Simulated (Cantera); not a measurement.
Input (Python, Cantera) and output of one run.

```python
import numpy as np
import cantera as ct

gas_names = """
    FeCL3 HCL N FeCL2
""".split()
cond_names = """
    NH4CL(a) NH4CL(b)
""".split()


# ... load() reads the species with a 1 bar reference pressure and builds the phases ...
species = {s.name: s for s in load("nasa_gas.yaml", gas_names) + load("nasa_condensed.yaml", cond_names)}
# Each term lists the table entries of one substance; the one whose range holds T is used.
reactions = {
    'NH4Cl + 3 FeCl3(g) = 4 HCl(g) + N(g) + 3 FeCl2(g)':
        [(-1, ['NH4CL(a)', 'NH4CL(b)']), (-3, ['FeCL3']), (4, ['HCL']), (1, ['N']), (3, ['FeCL2'])],
}


def pick(names, T):
    return next(species[n] for n in names if species[n].thermo.min_temp <= T <= species[n].thermo.max_temp)


results = []
for label, terms in reactions.items():
    print(label)
    print("     T/K   dH/kJ  dS/(J/K)   dG/kJ   log10 K")
    for T in [498, 573, 648, 723]:
        used = [(nu, pick(names, T)) for nu, names in terms]
        dH = sum(nu * s.thermo.h(T) for nu, s in used) / 1e6
        dS = sum(nu * s.thermo.s(T) for nu, s in used) / 1e3
        dG = dH - T * dS / 1e3
        logK = -dG * 1e6 / (ct.gas_constant * T * np.log(10))
        results.append((label, T, dH, dS, dG, logK, [s.name for _, s in used]))
        print(f"{T:8g} {dH:8.1f} {dS:8.1f} {dG:8.1f} {logK:8.2f}")
```

Output:

```
NH4Cl + 3 FeCl3(g) = 4 HCl(g) + N(g) + 3 FeCl2(g)
     T/K   dH/kJ  dS/(J/K)   dG/kJ   log10 K
     498    746.2    651.9    421.5   -44.21
     573    744.8    649.4    372.7   -33.98
     648    742.9    646.2    324.1   -26.13
     723    740.4    642.6    275.8   -19.93
```

Source: NASA polynomial tables (part measured, part estimated), evaluated in Cantera. Condensed species are held in their standard states even where they would react or evaporate.
